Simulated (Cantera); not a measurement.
A freely propagating, adiabatic, planar premixed flame of 6.18 % C2H6, 19.7 % O2, 74.2 % N2, equivalence ratio 1.1, unburnt at 548 K and 760 Torr; multicomponent+Soret transport, grid criteria slope 0.08 and curve 0.16, no radiation.

Computed with Cantera and GRI-Mech 3.0 (53 species, 325 reactions). Burning velocities carry a grid error of a few per cent, more on coarse grids.

Predict: laminar burning velocity; thermal thickness; peak x(C2H); peak x(C2H4).


| Property | Value |
|---|---|
| laminar burning velocity | 118 cm/s |
| thermal thickness | 0.298 mm |
| peak x(C2H) | 4.29e-6 |
| peak x(C2H4) | 0.00665 |
